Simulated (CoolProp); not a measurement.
A single-stage vapour-compression cycle with the fluid: evaporating at 256.15 K (dew point), condensing at 286.15 K (bubble point), superheat 8 K, subcooling 2 K, compressor efficiency 0.9, no pressure losses. The same conditions are run with several fluids, on thermodynamics alone (safety and materials aside).

Computed with CoolProp (reference Helmholtz-energy equation of state of each fluid (CHF3 (R23): Penoncello 2003; n-perfluorobutane: Gao 2022; ethane: Bücker 2006; R115: Lemmon 2016; R1336mzz(E): Akasaka 2023; isobutane: Bücker 2006)).

```json
[
 {"fluid": "CHF3 (R23)", "cooling COP": "5.45", "pressure ratio": "2.29", "discharge temperature (K)": "313.7", "refrigerating effect (kJ/kg)": "129", "volumetric capacity (kJ/m³)": "8030"},
 {"fluid": "n-perfluorobutane", "cooling COP": "6.46", "pressure ratio": "3.36", "discharge temperature (K)": "286.2", "refrigerating effect (kJ/kg)": "78.0", "volumetric capacity (kJ/m³)": "462"},
 {"fluid": "ethane", "cooling COP": "5.63", "pressure ratio": "2.09", "discharge temperature (K)": "309.5", "refrigerating effect (kJ/kg)": "279", "volumetric capacity (kJ/m³)": "7360"},
 {"fluid": "R115", "cooling COP": "6.57", "pressure ratio": "[?]", "discharge temperature (K)": "291.4", "refrigerating effect (kJ/kg)": "[?]", "volumetric capacity (kJ/m³)": "1760"},
 {"fluid": "R1336mzz(E)", "cooling COP": "6.87", "pressure ratio": "[?]", "discharge temperature (K)": "291.9", "refrigerating effect (kJ/kg)": "138", "volumetric capacity (kJ/m³)": "344"},
 {"fluid": "isobutane", "cooling COP": "6.96", "pressure ratio": "2.96", "discharge temperature (K)": "296.5", "refrigerating effect (kJ/kg)": "318", "volumetric capacity (kJ/m³)": "715"}
]
```

Q: Fill in the missing entries.

A: 
- R115, pressure ratio: 2.62
- R115, refrigerating effect (kJ/kg): 93.5
- R1336mzz(E), pressure ratio: 3.80

The compression ends wet for: n-perfluorobutane.
